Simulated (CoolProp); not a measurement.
A single-stage vapour-compression cycle with isopentane: evaporating at 253.15 K (dew point), condensing at 290.15 K (bubble point), superheat 8 K, subcooling 5 K, compressor efficiency 0.9, no pressure losses. Each further row changes one setting.

Values from CoolProp's reference Helmholtz-energy equation of state, Lemmon 2006. It is a short technical equation, of lower accuracy than the large ones.

```csv
case,cooling COP,pressure ratio,discharge temperature (K),refrigerating effect (kJ/kg),volumetric capacity (kJ/m³)
as stated,5.62,5.11,299.3,321,144
evaporating temperature 258.15 K,6.75,3.97,298.6,328,187
condensing temperature 285.15 K,6.62,4.22,294.8,332,149
subcooling 10 K,5.81,5.11,299.3,332,149
superheat 18 K,5.67,5.11,309.4,336,145
compressor efficiency 0.8,4.99,5.11,303.5,321,144
```
